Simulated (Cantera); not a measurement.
Charge: 1 mol Si3N4, a varied amount of CO2, 29 mol H2, at 100000 Pa.

Cantera equilibrium calculation (NASA polynomials, part measured and part estimated; ideal gas, pure solids and liquids). Candidate condensed phases: C, C6H6, C7H8, C8H18, H2O, Si, SiC, SiO2, Si2N2O, Si3N4; 151 gas species. Mutual solubility and eutectic melting of coexisting phases are not modelled. The tables hold silica as quartz up to 1696 K and as liquid above; real silica turns to tridymite and cristobalite and melts near 1996 K. The numbers say what is thermodynamically allowed, not how fast it happens.

Stable condensed phases, one row left out:

```
T in K \ n(CO2) in mol
         0.17 0.26  0.4 0.61 0.93  1.4  2.2  3.3
   1725     A    A    A    B    B    B    C    C
   1650     A    A    A    B    D    E    C    C
   1575     A    A    A    B    E    E    C    C
   1500     A    A    A    B    E    E    C    C
   1425     A    A    A    A    E    F    G    G
   1350     A    H    I    I    E    G    G    G
   1275     J    J    I    I    G    G    G    K
   1200     J    J    J    I    G    G    G    K
   1050     J    J    J    J    C    G    G    K
    975     J    J    J    J    C    C    C    K
```

A: SiC + Si2N2O + Si3N4; B: SiC + Si2N2O; C: SiO2 + Si2N2O; D: C + SiC + Si2N2O; E: C + Si2N2O; F: Si2N2O; G: C + SiO2 + Si2N2O; H: C + SiC + Si2N2O + Si3N4; I: C + Si2N2O + Si3N4; J: Si2N2O + Si3N4; K: C + SiO2.

Give the row for 1125 K.

0.17: Si2N2O + Si3N4; 0.26: Si2N2O + Si3N4; 0.4: Si2N2O + Si3N4; 0.61: Si2N2O + Si3N4; 0.93: C + SiO2 + Si2N2O; 1.4: C + SiO2 + Si2N2O; 2.2: C + SiO2 + Si2N2O; 3.3: C + SiO2.
